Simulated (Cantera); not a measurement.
Predominance diagram of Al at 1900 K against the partial pressures of O2 and N2 (log10, bar). Cantera with NASA thermochemical tables; ideal gases at 1 bar, condensed phases pure. Candidates: Al(l), AlN(s), Al2O3(s). Only these pure phases compete in this equilibrium. 

```
log p(N2) \ log p(O2)
        columns: -18, -16.7, -15.4, -14.1, -12.9, -11.6, -10.3, -9, -7.7, -6.4, -5.1, -3.9, -2.6, -1.3, 0
      0  A A B B B B B B B B B B B B B
   -1.2  A A B B B B B B B B B B B B B
   -2.4  A B B B B B B B B B B B B B B
   -3.5  A B B B B B B B B B B B B B B
   -4.7  B B B B B B B B B B B B B B B
   -5.9  B B B B B B B B B B B B B B B
   -7.1  B B B B B B B B B B B B B B B
   -8.3  B B B B B B B B B B B B B B B
   -9.5  B B B B B B B B B B B B B B B
  -10.6  B B B B B B B B B B B B B B B
  -11.8  B B B B B B B B B B B B B B B
    -13  B B B B B B B B B B B B B B B
```

A: AlN(s); B: Al2O3(s).
